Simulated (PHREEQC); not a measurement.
PHREEQC input (ion-association model, phreeqc.dat):

```
SOLUTION 1
  temp 25
  units mol/kgw
  pH 7 charge
  C(4) 0.0019
  K 0.0038
  N(5) 0.78
  Al 0.26
END
```

Output (species under 1e-10 mol/kgw left out):

```
Initial solution 1.

-----------------------------Solution composition------------------------------

	Elements           Molality       Moles

	Al                2.600e-01   2.600e-01
	C(4)              1.900e-03   1.900e-03
	K                 3.800e-03   3.800e-03
	N(5)              7.800e-01   7.800e-01

----------------------------Description of solution----------------------------

                                       pH  =   3.638      Charge balance
                                       pe  =   4.000
    Specific Conductance (µS/cm,  25°C)  = 40929
                        Density (g/cm³)  =   1.03823
                               Volume (L)  =   1.01681
                        Activity of water  =   0.982
                 Ionic strength (mol/kgw)  =   1.552e+00
                       Mass of water (kg)  =   1.000e+00
                 Total alkalinity (eq/kg)  =   3.800e-03
                       Total CO2 (mol/kg)  =   1.900e-03
                       Temperature (°C)  =  25.00
                  Electrical balance (eq)  =   6.229e-11
 Percent error, 100*(Cat-|An|)/(Cat+|An|)  =   0.00
                               Iterations  =  12
                                  Total H  = 1.110169e+02
                                  Total O  = 5.785413e+01

----------------------------Distribution of species----------------------------

                                               Log       Log       Log    mole V
   Species          Molality    Activity  Molality  Activity     Gamma  cm³/mol

   H+              3.145e-04   2.301e-04    -3.502    -3.638    -0.136      0.00
   H2O             5.551e+01   9.822e-01     1.744    -0.008     0.000     18.07
Al            2.600e-01
   Al+3            2.559e-01   1.538e-02    -0.592    -1.813    -1.221    -39.68
   AlOH+2          4.038e-03   6.521e-04    -2.394    -3.186    -0.792    -26.41
   Al(OH)2+        3.441e-05   2.181e-05    -4.463    -4.661    -0.198     (0)
   Al(OH)3         9.596e-09   1.372e-08    -8.018    -7.863     0.155     (0)
   Al(OH)4-        1.846e-10   1.103e-10    -9.734    -9.957    -0.224     (0)
C(4)          1.900e-03
   CO2             1.892e-03   2.704e-03    -2.723    -2.568     0.155     34.43
   HCO3-           8.097e-06   5.133e-06    -5.092    -5.290    -0.198     29.40
   (CO2)2          9.390e-08   1.342e-07    -7.027    -6.872     0.155     68.87
K             3.800e-03
   K+              3.800e-03   2.197e-03    -2.420    -2.658    -0.238     10.12
N(5)          7.800e-01
   NO3-            7.800e-01   4.045e-01    -0.108    -0.393    -0.285     30.77

------------------------------Saturation indices-------------------------------

  Phase               SI** log IAP   log K(298 K,   1 atm)

  Al(OH)3(a)       -1.72      9.08   10.80  Al(OH)3
  CO2(g)           -1.10     -2.57   -1.47  CO2
  Gibbsite          0.97      9.08    8.11  Al(OH)3
  H2(g)           -15.32    -18.43   -3.10  H2
  H2O(g)           -1.51     -0.01    1.50  H2O
  O2(g)           -52.65    -55.54   -2.89  O2

**For a gas, SI = log10(fugacity). Fugacity = pressure * phi / 1 atm.
  For ideal gases, phi = 1.
```

No solid was allowed to form. Saturation is exceeded, for instance for Gibbsite (slow to form); the values hold only as long as no solid forms. The ionic strength is past about 0.7 mol/kgw, beyond the range of this activity model, so the values are rough. Complexes and solids missing from the database can't appear. Rows of some solids may be left out of the saturation table. The pe isn't typed and stays at its default of 4, so the indices of metals, sulfur and redox gases mean little.
